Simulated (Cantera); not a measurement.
An adiabatic, constant-pressure homogeneous reactor starts with C2H4 : O2 : N2 = 1 : 4.69 : 17.6 (molar parts), equivalence ratio 0.64, at 1048 K and 0.200 bar.

Cantera simulation using GRI-Mech 3.0 (53 species, 325 reactions); the numbers are that mechanism's predictions, not measurements. GRI-Mech 3.0 was tuned for natural gas; its chemistry of ethylene as a main component is partial and can be far from experiment.

### Question
Predict: time of steepest temperature rise; temperature at 2.00 s; equilibrium temperature; x(O2) at 2.00 s; x(N2O) at 2.00 s; x(HO2) at 2.00 s; x(CO) at 2.00 s; x(H2) at 2.00 s.

### Answer
```json
{
  "time_of_steepest_temperature_rise": "11.3 ms",
  "temperature at 2.00 s": "2345 K",
  "equilibrium_temperature": "2345 K",
  "x(O2) at 2.00 s": "0.0690 (gas-phase equilibrium 0.0690)",
  "x(N2O) at 2.00 s": "2.31e-7 (gas-phase equilibrium 2.31e-7)",
  "x(HO2) at 2.00 s": "2.39e-6 (gas-phase equilibrium 2.39e-6)",
  "x(CO) at 2.00 s": "0.00985 (gas-phase equilibrium 0.00985)",
  "x(H2) at 2.00 s": "0.00179 (gas-phase equilibrium 0.00179)"
}
```
